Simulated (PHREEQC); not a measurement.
Solution (50 °C): 0.0013 mol/kgw Na2SiO3. Closed to the air; pH follows from the charge balance.

Model: ion-association model, phreeqc.dat, run in PHREEQC.

Question: Give the saturation index SI = log(IAP/K) of SiO2(a) (SiO2), Quartz (SiO2), Chalcedony (SiO2), before anything precipitates. Which could form?

Answer: SiO2(a) -1.33; Quartz -0.21; Chalcedony -0.57. All of them are undersaturated. (pH 10.39.)

Constants without temperature data keep their 25 °C values here.
